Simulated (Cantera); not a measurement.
A perfectly stirred reactor is fed with C₂H₄ : O₂ : N₂ = 1 : 2.73 : 10.3 (molar parts), at 1.80 bar; it is adiabatic with a 600 K inlet, and is followed from long to short residence time, starting on the burning branch (τ in s: 0.34, 0.12, 0.039, 0.013, 0.0046, 0.0016, 0.00053, 0.00018, 6.2e-05).

Model: GRI-Mech 3.0 (53 species, 325 reactions), integrated in Cantera. GRI-Mech 3.0 was tuned for natural gas; its chemistry of ethylene as a main component is partial and can be far from experiment.

Problem. What does this change do: C2H4 1 to 0.73 parts?

Solution. 
| quantity | before | after |
|---|---|---|
| blow-out, bracketed by the residence times tried | burning at 62.0 µs, the shortest tried | burning at 62.0 µs, the shortest tried |
| x(C₂H₄) at τ = 0.340 s | 9.33e-8 | 1.61e-7 |
| x(O₂) at τ = 0.340 s | 0.00514 | 0.0378 |
| x(OH) at τ = 0.340 s | 0.00626 | 0.00498 |
| x(NO₂) at τ = 0.340 s | 6.37e-7 | 3.73e-6 |
| x(CH₂) at τ = 0.340 s | 1.52e-8 | 6.85e-9 |
| x(C₂H₄) at τ = 4.60 ms | 5.42e-6 | 7.91e-6 |
| x(O₂) at τ = 4.60 ms | 0.00799 | 0.0423 |
| x(OH) at τ = 4.60 ms | 0.00781 | 0.00667 |
| x(NO₂) at τ = 4.60 ms | 3.51e-7 | 6.02e-7 |
| x(CH₂) at τ = 4.60 ms | 8.25e-7 | 3.94e-7 |

Problem. What does this change do: pressure from 1.80 bar to 5.40 bar?

Solution. 
```tsv
quantity	before	after
blow-out, bracketed by the residence times tried	burning at 62.0 µs, the shortest tried	burning at 62.0 µs, the shortest tried
x(C₂H₄) at τ = 0.340 s	9.33e-8	4.23e-8
x(O₂) at τ = 0.340 s	0.00514	0.00338
x(OH) at τ = 0.340 s	0.00626	0.00494
x(NO₂) at τ = 0.340 s	6.37e-7	7.64e-7
x(CH₂) at τ = 0.340 s	1.52e-8	6.73e-9
x(C₂H₄) at τ = 4.60 ms	5.42e-6	2.79e-6
x(O₂) at τ = 4.60 ms	0.00799	0.00444
x(OH) at τ = 4.60 ms	0.00781	0.00557
x(NO₂) at τ = 4.60 ms	3.51e-7	6.11e-7
x(CH₂) at τ = 4.60 ms	8.25e-7	4.41e-7
```

Problem. What does this change do: inlet temperature 600 to 725 K?

Solution. 
| quantity | before | after |
|---|---|---|
| blow-out, bracketed by the residence times tried | burning at 62.0 µs, the shortest tried | burning at 62.0 µs, the shortest tried |
| x(C₂H₄) at τ = 0.340 s | 9.33e-8 | 6.91e-8 |
| x(O₂) at τ = 0.340 s | 0.00514 | 0.00666 |
| x(OH) at τ = 0.340 s | 0.00626 | 0.00771 |
| x(NO₂) at τ = 0.340 s | 6.37e-7 | 8.62e-7 |
| x(CH₂) at τ = 0.340 s | 1.52e-8 | 1.22e-8 |
| x(C₂H₄) at τ = 4.60 ms | 5.42e-6 | 4.34e-6 |
| x(O₂) at τ = 4.60 ms | 0.00799 | 0.00898 |
| x(OH) at τ = 4.60 ms | 0.00781 | 0.00894 |
| x(NO₂) at τ = 4.60 ms | 3.51e-7 | 5.19e-7 |
| x(CH₂) at τ = 4.60 ms | 8.25e-7 | 7.27e-7 |
